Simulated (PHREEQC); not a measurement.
**Polishing slurry liquid: speciation**

Make-up at 20 °C: 0.11 mol TMAH, 5.5e-05 mol H4SiO4 and 0.00054 mol CuSO4 per kg of water. Closed to the air; pH follows from the charge balance.

Computed with PHREEQC (ion-association model, wateq4f.dat).

Problem. Give the saturation index SI = log(IAP/K) of Quartz (SiO2), Tenorite (CuO), SiO2(a) (SiO2), Cu(OH)2 (Cu(OH)2), Chalcedony (SiO2), before anything precipitates. Which could form?

Solution. Quartz -3.83; Tenorite +1.78; SiO2(a) -5.13; Cu(OH)2 +0.76; Chalcedony -4.28. Supersaturated: Tenorite, Cu(OH)2. (pH 13.08.)

(CH3)4N+ isn't in the database: it is added as a free cation with an ion size of 4 Å. The database's constant for dissolved Cu(OH)2 is higher than later reviews accept.
